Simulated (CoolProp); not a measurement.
The fluid at 298.15 K and 8.1 MPa is throttled through a valve to 4.48 MPa with no heat exchange. The same conditions are run with several fluids, on thermodynamics alone (safety and materials aside).

Model: reference Helmholtz-energy equation of state of each fluid (nitrous oxide: Lemmon 2006; hydrogen chloride: Thol 2018; trans-2-butene: Lemmon 2005; R152A: Outcalt 1996; R1234ze(Z): Akasaka 2019), in CoolProp.

```
fluid              temperature change (K)                       final phase  final density (kg/m³)
-----------------  ----------------------  --------------------------------  ---------------------
nitrous oxide                       -10.2  two-phase, vapour fraction 0.105                    534
hydrogen chloride                    -2.5  two-phase, vapour fraction 0.004                    799
trans-2-butene                       +1.2                            liquid                    604
R152A                                +0.6                            liquid                    912
R1234ze(Z)                           +1.0                            liquid                   1240
```
